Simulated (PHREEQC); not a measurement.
Make-up at 25 °C: 1.7 mol H2SO4, 0.54 mol MgSO4 and 0.29 mol NaCl per kg of water. Closed to the air; pH follows from the charge balance.

Model: Pitzer model, pitzer.dat, run in PHREEQC.

Problem. Give the saturation index SI = log(IAP/K) of Kieserite (MgSO4:H2O), Mirabilite (Na2SO4:10H2O), Epsomite (MgSO4:7H2O), before anything precipitates. Which could form?

Solution. Kieserite -2.34; Mirabilite -2.60; Epsomite -1.05. All of them are undersaturated. (pH -0.57.)

In brines, pH and single-ion activities rest on the MacInnes convention.

A positive SI says that a solid can form, not how fast.
